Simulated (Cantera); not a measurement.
Cantera with NASA thermochemical tables; ideal gases at 1 bar, condensed phases pure. Values are per mole of reaction as written; species without (g) are pure solids or liquids, kept so even where they would boil at 1 bar.

Between 725 and 900 K, where is each reaction favourable under standard conditions?
- Hg(g) + N2O(g) ⇌ 2 N(g) + HgO


- Hg(g) + N2O(g) ⇌ 2 N(g) + HgO: ΔG° is 719 kJ at 725 K and 718 kJ at 900 K; it stays positive (K < 1). ΔH° is 727 kJ and ΔS° 11 J/K at 900 K.
